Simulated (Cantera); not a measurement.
A Cantera script and what it prints.

```python
import numpy as np
import cantera as ct

gas_names = """
    NO OH NH3 NO2
""".split()
cond_names = """
    CrN(s) Cr2O3(s) Cr2O3(L) Cr(cr) Cr(L) Cr2N(s)
""".split()


# ... load() reads the species with a 1 bar reference pressure and builds the phases ...
species = {s.name: s for s in load("nasa_gas.yaml", gas_names) + load("nasa_condensed.yaml", cond_names)}
# Each term lists the table entries of one substance; the one whose range holds T is used.
reactions = {
    '3 CrN + Cr2O3 = 3 NO(g) + 5 Cr':
        [(-3, ['CrN(s)']), (-1, ['Cr2O3(s)', 'Cr2O3(L)']), (3, ['NO']), (5, ['Cr(cr)', 'Cr(L)'])],
    '6 OH(g) + 5 Cr2N = 2 NH3(g) + 3 NO2(g) + 10 Cr':
        [(-6, ['OH']), (-5, ['Cr2N(s)']), (2, ['NH3']), (3, ['NO2']), (10, ['Cr(cr)', 'Cr(L)'])],
}


def pick(names, T):
    return next(species[n] for n in names if species[n].thermo.min_temp <= T <= species[n].thermo.max_temp)


results = []
for label, terms in reactions.items():
    print(label)
    print("     T/K   dH/kJ  dS/(J/K)   dG/kJ   log10 K")
    for T in [1300, 1450, 1600, 1750, 1900]:
        used = [(nu, pick(names, T)) for nu, names in terms]
        dH = sum(nu * s.thermo.h(T) for nu, s in used) / 1e6
        dS = sum(nu * s.thermo.s(T) for nu, s in used) / 1e3
        dG = dH - T * dS / 1e3
        logK = -dG * 1e6 / (ct.gas_constant * T * np.log(10))
        results.append((label, T, dH, dS, dG, logK, [s.name for _, s in used]))
        print(f"{T:8g} {dH:8.1f} {dS:8.1f} {dG:8.1f} {logK:8.2f}")
```

It prints:

```
3 CrN + Cr2O3 = 3 NO(g) + 5 Cr
     T/K   dH/kJ  dS/(J/K)   dG/kJ   log10 K
    1300   1729.3    504.7   1073.2   -43.12
    1450   1729.5    504.8    997.5   -35.93
    1600   1731.5    506.2    921.7   -30.09
    1750   1735.5    508.5    845.6   -25.24
    1900   1741.3    511.7    769.1   -21.14
6 OH(g) + 5 Cr2N = 2 NH3(g) + 3 NO2(g) + 10 Cr
     T/K   dH/kJ  dS/(J/K)   dG/kJ   log10 K
    1300    343.1   -184.1    582.4   -23.40
    1450    340.2   -186.2    610.2   -21.98
    1600    339.5   -186.7    638.2   -20.84
    1750    341.1   -185.8    666.2   -19.88
    1900    345.0   -183.6    693.9   -19.08
```

Cantera with NASA thermochemical tables; ideal gases at 1 bar, condensed phases pure. Condensed species are held in their standard states even where they would react or evaporate.
